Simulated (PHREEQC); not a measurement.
PHREEQC input (ion-association model, phreeqc.dat):

```
SOLUTION 1
  temp 20
  units mol/kgw
  pH 7 charge
  N(5) 0.38
  Ba 0.19
  Cl 0.018
END
```

Output (species under 1e-08 mol/kgw left out):

```
Initial solution 1.

-----------------------------Solution composition------------------------------

	Elements           Molality       Moles

	Ba                1.900e-01   1.900e-01
	Cl                1.800e-02   1.800e-02
	N(5)              3.800e-01   3.800e-01

----------------------------Description of solution----------------------------

                                       pH  =   1.864      Charge balance
                                       pe  =   4.000
    Specific Conductance (µS/cm,  20°C)  = 31922
                        Density (g/cm³)  =   1.03862
                               Volume (L)  =   1.01126
                        Activity of water  =   0.990
                 Ionic strength (mol/kgw)  =   5.880e-01
                       Mass of water (kg)  =   1.000e+00
                 Total alkalinity (eq/kg)  =  -1.800e-02
                       Temperature (°C)  =  20.00
                  Electrical balance (eq)  =   4.344e-13
 Percent error, 100*(Cat-|An|)/(Cat+|An|)  =   0.00
                               Iterations  =   9
                                  Total H  = 1.110304e+02
                                  Total O  = 5.664622e+01

----------------------------Distribution of species----------------------------

                                               Log       Log       Log    mole V
   Species          Molality    Activity  Molality  Activity     Gamma  cm³/mol

   H+              1.800e-02   1.369e-02    -1.745    -1.864    -0.119      0.00
   H2O             5.551e+01   9.897e-01     1.744    -0.004     0.000     18.05
Ba            1.900e-01
   Ba+2            1.900e-01   3.936e-02    -0.721    -1.405    -0.684    -11.43
Cl            1.800e-02
   Cl-             1.800e-02   1.155e-02    -1.745    -1.938    -0.193     18.56
N(5)          3.800e-01
   NO3-            3.800e-01   2.284e-01    -0.420    -0.641    -0.221     29.73

------------------------------Saturation indices-------------------------------

  Phase               SI** log IAP   log K(293 K,   1 atm)

  H2(g)           -11.77    -14.86   -3.09  H2
  H2O(g)           -1.64     -0.00    1.63  H2O
  O2(g)           -61.47    -64.32   -2.85  O2

**For a gas, SI = log10(fugacity). Fugacity = pressure * phi / 1 atm.
  For ideal gases, phi = 1.
```

No solid was allowed to form. Rows of some solids may be left out of the saturation table. The pe isn't typed and stays at its default of 4, so the indices of metals, sulfur and redox gases mean little.
